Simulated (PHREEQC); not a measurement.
PHREEQC input (ion-association model, phreeqc.dat):

```
SOLUTION 1
  temp 83
  units mol/kgw
  pH 7 charge
  Cl 0.024
  K 0.024
  S(6) 0.14
  Mg 0.14
END
```

Output:

```
Initial solution 1.

-----------------------------Solution composition------------------------------

	Elements           Molality       Moles

	Cl                2.400e-02   2.400e-02
	K                 2.400e-02   2.400e-02
	Mg                1.400e-01   1.400e-01
	S(6)              1.400e-01   1.400e-01

----------------------------Description of solution----------------------------

                                       pH  =   6.068      Charge balance
                                       pe  =   4.000
    Specific Conductance (µS/cm,  83°C)  = 23222
                        Density (g/cm³)  =   0.98685
                               Volume (L)  =   1.03221
                        Activity of water  =   0.996
                 Ionic strength (mol/kgw)  =   1.811e-01
                       Mass of water (kg)  =   1.000e+00
                 Total alkalinity (eq/kg)  =   1.121e-17
                       Temperature (°C)  =  83.00
                  Electrical balance (eq)  =  -6.245e-16
 Percent error, 100*(Cat-|An|)/(Cat+|An|)  =  -0.00
                               Iterations  =   9
                                  Total H  = 1.110124e+02
                                  Total O  = 5.606622e+01

----------------------------Distribution of species----------------------------

                                               Log       Log       Log    mole V
   Species          Molality    Activity  Molality  Activity     Gamma  cm³/mol

   H+              1.094e-06   8.560e-07    -5.961    -6.068    -0.107      0.00
   OH-             4.976e-07   3.421e-07    -6.303    -6.466    -0.163     -3.96
   H2O             5.551e+01   9.962e-01     1.744    -0.002     0.000     18.58
Cl            2.400e-02
   Cl-             2.400e-02   1.670e-02    -1.620    -1.777    -0.158     17.83
H(0)          6.136e-24
   H2              3.068e-24   3.199e-24   -23.513   -23.495     0.018     28.57
K             2.400e-02
   K+              2.077e-02   1.437e-02    -1.683    -1.843    -0.160     10.41
   KSO4-           3.230e-03   2.353e-03    -2.491    -2.628    -0.138     34.44
Mg            1.400e-01
   MgSO4           9.912e-02   1.033e-01    -1.004    -0.986     0.018      7.03
   Mg+2            4.088e-02   1.264e-02    -1.388    -1.898    -0.510    -22.87
   MgOH+           5.728e-06   4.282e-06    -5.242    -5.368    -0.126     (0)
O(0)          3.625e-30
   O2              1.813e-30   1.890e-30   -29.742   -29.724     0.018     33.28
S(6)          1.400e-01
   MgSO4           9.912e-02   1.033e-01    -1.004    -0.986     0.018      7.03
   SO4-2           3.765e-02   9.989e-03    -1.424    -2.000    -0.576     17.32
   KSO4-           3.230e-03   2.353e-03    -2.491    -2.628    -0.138     34.44
   HSO4-           5.131e-06   3.713e-06    -5.290    -5.430    -0.140     41.83

------------------------------Saturation indices-------------------------------

  Phase               SI** log IAP   log K(356 K,   1 atm)

  H2(g)           -20.37    -23.50   -3.13  H2
  H2O(g)           -0.28     -0.00    0.28  H2O
  O2(g)           -26.62    -29.72   -3.11  O2
  Sylvite          -4.76     -3.62    1.14  KCl

**For a gas, SI = log10(fugacity). Fugacity = pressure * phi / 1 atm.
  For ideal gases, phi = 1.
```

Precipitation was switched off in this run. Complexes and solids missing from the database can't appear. At this temperature some constants are extrapolated from 25 °C, and those without enthalpy data are left unchanged. Rows of some solids may be left out of the saturation table. The pe isn't typed and stays at its default of 4, so the indices of metals, sulfur and redox gases mean little. Solids whose constants lack an enthalpy keep their 25 °C log K in the table.
